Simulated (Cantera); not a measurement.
What does this Cantera script print?

```python
import numpy as np
import cantera as ct

gas_names = """
    O2 BF3 F
""".split()
cond_names = """
    B2O3(L)
""".split()


# ... load() reads the species with a 1 bar reference pressure and builds the phases ...
species = {s.name: s for s in load("nasa_gas.yaml", gas_names) + load("nasa_condensed.yaml", cond_names)}
# Each term lists the table entries of one substance; the one whose range holds T is used.
reactions = {
    '3 O2(g) + 4 BF3(g) = 2 B2O3 + 12 F(g)':
        [(-3, ['O2']), (-4, ['BF3']), (2, ['B2O3(L)']), (12, ['F'])],
}


def pick(names, T):
    return next(species[n] for n in names if species[n].thermo.min_temp <= T <= species[n].thermo.max_temp)


results = []
for label, terms in reactions.items():
    print(label)
    print("     T/K   dH/kJ  dS/(J/K)   dG/kJ   log10 K")
    for T in [1975, 2050, 2125, 2200, 2275]:
        used = [(nu, pick(names, T)) for nu, names in terms]
        dH = sum(nu * s.thermo.h(T) for nu, s in used) / 1e6
        dS = sum(nu * s.thermo.s(T) for nu, s in used) / 1e3
        dG = dH - T * dS / 1e3
        logK = -dG * 1e6 / (ct.gas_constant * T * np.log(10))
        results.append((label, T, dH, dS, dG, logK, [s.name for _, s in used]))
        print(f"{T:8g} {dH:8.1f} {dS:8.1f} {dG:8.1f} {logK:8.2f}")
```

Output:

```
3 O2(g) + 4 BF3(g) = 2 B2O3 + 12 F(g)
     T/K   dH/kJ  dS/(J/K)   dG/kJ   log10 K
    1975   3158.7    634.6   1905.3   -50.39
    2050   3164.1    637.3   1857.6   -47.33
    2125   3169.4    639.8   1809.7   -44.48
    2200   3174.5    642.2   1761.7   -41.83
    2275   3179.7    644.5   1713.4   -39.34
```

Source: NASA polynomial tables (part measured, part estimated), evaluated in Cantera. Condensed species are held in their standard states even where they would react or evaporate.
